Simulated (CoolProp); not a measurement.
The fluid at 298.15 K and 0.619 MPa flows at 16 m/s in a round tube of 100 mm bore and 15 µm roughness, fully developed (64/Re and Nu = 3.66 if laminar; Colebrook and Gnielinski if turbulent). The same conditions are run with several fluids, on thermodynamics alone (safety and materials aside).

Computed with CoolProp (reference Helmholtz-energy equation of state of each fluid (ethanol: Schroeder 2014; benzene: Thol 2012; n-octane: Beckmüller 2019; n-dodecane: Lemmon 2004)).

| fluid | Reynolds number | Darcy friction factor | pressure drop (Pa/m) | heat-transfer coefficient (W/(m² K)) | mass flow (kg/h) |
|---|---|---|---|---|---|
| ethanol | 1160000 | 0.0140 | 14000 | 13800 | ___ |
| benzene | 2310000 | 0.0135 | ___ | 16600 | 395000 |
| n-octane | ___ | 0.0135 | 12100 | 15200 | 316000 |
| n-dodecane | ___ | 0.0142 | 13600 | 9960 | 338000 |

Q: Fill in the missing entries.

A: 
- ethanol, mass flow (kg/h): 355000
- benzene, pressure drop (Pa/m): 15100
- n-octane, Reynolds number: 2170000
- n-dodecane, Reynolds number: 873000

Transport values come from each fluid's own correlations.
